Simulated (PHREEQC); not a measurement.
A made-up water analysis in mg/kgw, 20 °C, pH 6.87, pe 11.8:

| constituent | mg/kgw |
|---|---|
| Na | 175 |
| K | 10.5 |
| Ca | 32.6 |
| Mg | 8.46 |
| Cl | 118 |
| S(6) as SO4 | 38.8 |
| Alkalinity as HCO3 | 358 |
| Ba | 0.157 |
| Si as SiO2 | 0.886 |
| Pb | 16.8 |
| N(5) as NO3 | 0.456 |
| Li | 0.0762 |

Valence states are taken as typed.

The numbers come from PHREEQC with the ion-association model, phreeqc.dat.

Each row changes one thing in this solution. Precipitation was switched off in this run.

```
case                                               HCO3- (mol/kgw)  CO2 (mol/kgw)  Ca+2 (mol/kgw)  SO4-2 (mol/kgw)  Mg+2 (mol/kgw)  PbCO3 (mol/kgw)  SI of Barite (BaSO4)  SI of Pb(OH)2 (Pb(OH)2)
-------------------------------------------------  ---------------  -------------  --------------  ---------------  --------------  ---------------  --------------------  -----------------------
as made                                                    0.00565        0.00165        0.000759         0.000364        0.000323          6.54e-5                 +0.10                    -0.21
all concentrations times 2 at the same typed pH             0.0112        0.00315         0.00146         0.000691        0.000618         0.000132                 +0.53                    -0.19
pH from 6.87 to 7.37 at the same alkalinity                0.00562       0.000519        0.000757         0.000364        0.000323          7.39e-5                 +0.10                    +0.35
Si from 0.886 to 1.77 mg/kgw                               0.00565        0.00165        0.000759         0.000364        0.000323          6.54e-5                 +0.10                    -0.21
temperature from 20 to 45 °C at the same typed pH          0.00563        0.00132        0.000745         0.000353        0.000314          6.94e-5                 -0.16                    +0.46
pH from 6.87 to 6.57 at the same alkalinity                0.00567        0.00330        0.000759         0.000363        0.000323          5.53e-5                 +0.10                    -0.58
```

Some of these states are supersaturated (in Cerussite, Barite, Pb(OH)2, for instance). Away from 25 °C the constants follow the database's enthalpies or fits; those with neither stay at their 25 °C values.
